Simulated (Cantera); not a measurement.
## Reactions in the system N-O-Zr

Source: NASA polynomial tables (part measured, part estimated), evaluated in Cantera. Values are per mole of reaction as written; species without (g) are pure solids or liquids, kept so even where they would boil at 1 bar. ZrN: taken at fixed stoichiometry.

4 NO2(g) + 3 Zr = 3 ZrO2(g) + 2 N2O(g)

```
T (K)  ΔH° (kJ)  ΔS° (J/K)  ΔG° (kJ)  log10 K  condensed phases
-----  --------  ---------  --------  -------  ----------------
300      -832.2      183.9    -887.3   154.49             Zr(α)
2398     -967.0      100.9   -1209.0    26.33             Zr(l)
2423     -968.6      100.3   -1211.5    26.12             Zr(l)
2448     -970.2       99.6   -1214.0    25.90             Zr(l)
2473     -971.9       98.9   -1216.5    25.69             Zr(l)
2498     -973.5       98.3   -1218.9    25.49             Zr(l)
2523     -975.2       97.6   -1221.4    25.29             Zr(l)
2548     -976.8       96.9   -1223.8    25.09             Zr(l)
2573     -978.5       96.3   -1226.2    24.89             Zr(l)
2598     -980.1       95.6   -1228.6    24.70             Zr(l)
2623     -981.8       95.0   -1231.0    24.51             Zr(l)
```

2 N(g) + ZrO2(g) = NO2(g) + ZrN

| T (K) | ΔH° (kJ) | ΔS° (J/K) | ΔG° (kJ) | log10 K |
|---|---|---|---|---|
| 300 | -990.2 | -301.3 | -899.8 | 156.67 |
| 2398 | -967.5 | -289.7 | -272.7 | 5.94 |
| 2423 | -966.9 | -289.5 | -265.5 | 5.72 |
| 2448 | -966.3 | -289.2 | -258.2 | 5.51 |
| 2473 | -965.7 | -289.0 | -251.0 | 5.30 |
| 2498 | -965.1 | -288.8 | -243.8 | 5.10 |
| 2523 | -964.5 | -288.5 | -236.6 | 4.90 |
| 2548 | -963.9 | -288.3 | -229.3 | 4.70 |
| 2573 | -963.3 | -288.0 | -222.1 | 4.51 |
| 2598 | -962.6 | -287.8 | -214.9 | 4.32 |
| 2623 | -962.0 | -287.6 | -207.8 | 4.14 |

2 N2O(g) + 4 ZrO2 = 4 ZrN + 5 O2(g)

```csv
T (K),ΔH° (kJ),ΔS° (J/K),ΔG° (kJ),log10 K,condensed phases
300,2765.7,539.9,2603.7,-453.34,"ZrO2(monoclinic), ZrN(s)"
2398,2721.0,494.3,1535.6,-33.45,"ZrO2(tetragonal), ZrN(s)"
2423,2721.6,494.6,1523.2,-32.84,"ZrO2(tetragonal), ZrN(s)"
2448,2722.2,494.8,1510.9,-32.24,"ZrO2(tetragonal), ZrN(s)"
2473,2722.9,495.1,1498.5,-31.65,"ZrO2(tetragonal), ZrN(s)"
2498,2723.6,495.4,1486.1,-31.08,"ZrO2(tetragonal), ZrN(s)"
2523,2724.3,495.6,1473.7,-30.51,"ZrO2(tetragonal), ZrN(s)"
2548,2725.0,495.9,1461.3,-29.96,"ZrO2(tetragonal), ZrN(s)"
2573,2725.7,496.2,1448.9,-29.41,"ZrO2(tetragonal), ZrN(s)"
2598,2726.5,496.5,1436.5,-28.88,"ZrO2(tetragonal), ZrN(s)"
2623,2727.3,496.8,1424.1,-28.36,"ZrO2(s), ZrN(s)"
```

ZrO2(g) + N(g) = Zr + NO2(g)

```
T (K)  ΔH° (kJ)  ΔS° (J/K)  ΔG° (kJ)  log10 K  condensed phases
-----  --------  ---------  --------  -------  ----------------
300      -152.3     -148.0    -107.9    18.79             Zr(α)
2398     -110.0     -125.8     191.6    -4.17             Zr(l)
2423     -109.5     -125.6     194.8    -4.20             Zr(l)
2448     -108.9     -125.3     197.9    -4.22             Zr(l)
2473     -108.3     -125.1     201.0    -4.25             Zr(l)
2498     -107.8     -124.9     204.2    -4.27             Zr(l)
2523     -107.2     -124.6     207.3    -4.29             Zr(l)
2548     -106.6     -124.4     210.4    -4.31             Zr(l)
2573     -106.0     -124.2     213.5    -4.33             Zr(l)
2598     -105.4     -124.0     216.6    -4.36             Zr(l)
2623     -104.9     -123.7     219.7    -4.38             Zr(l)
```
